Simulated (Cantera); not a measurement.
**Dilute partial oxidation**

An isothermal, constant-pressure homogeneous reactor starts with 0.386 % C2H4, 0.643 % O2, 99.0 % N2, equivalence ratio 1.8, at 1000 K and 3.95 atm.

Model: GRI-Mech 3.0 (53 species, 325 reactions), integrated in Cantera. GRI-Mech 3.0 was tuned for natural gas; its chemistry of ethylene as a main component is partial and can be far from experiment.

| t (s) | x C2H4 | x O2 | x H | x CH2O | x C2H6 | x HO2 |
|---|---|---|---|---|---|---|
| 1.00e-6 | 0.00386 | 0.00643 | <1e-12 | <1e-12 | <1e-12 | <1e-12 |
| 4.91e-6 | 0.00386 | 0.00643 | <1e-12 | <1e-12 | <1e-12 | <1e-12 |
| 2.41e-5 | 0.00386 | 0.00643 | <1e-12 | <1e-12 | <1e-12 | <1e-12 |
| 0.000118 | 0.00386 | 0.00643 | <1e-12 | <1e-12 | <1e-12 | <1e-12 |
| 0.000581 | 0.00386 | 0.00643 | <1e-12 | <1e-12 | <1e-12 | <1e-12 |
| 0.00285 | 0.00386 | 0.00643 | <1e-12 | <1e-12 | <1e-12 | <1e-12 |
| 0.0140 | 0.00386 | 0.00643 | <1e-12 | <1e-12 | <1e-12 | <1e-12 |
| 0.0688 | 0.00386 | 0.00643 | <1e-12 | <1e-12 | <1e-12 | 1.90e-12 |
| 0.338 | 0.00386 | 0.00643 | <1e-12 | 3.12e-11 | <1e-12 | 9.87e-11 |
| 1.66 | 0.000369 | 0.000125 | 3.44e-8 | 6.05e-6 | 1.51e-5 | 1.34e-7 |
| 8.15 | 0.000269 | 4.44e-6 | 3.52e-9 | 2.58e-7 | 5.80e-6 | 9.42e-10 |
| 40.0 | 0.000252 | 3.80e-7 | 6.76e-10 | 2.46e-8 | 4.21e-6 | 1.69e-11 |
x: mole fraction; the columns are a selection and need not sum to one.

Equilibrium at this temperature and pressure: C2H4 <1e-12, O2 <1e-12, H 8.41e-11, CH2O 5.73e-11, C2H6 <1e-12, HO2 <1e-12 (gas phase only).
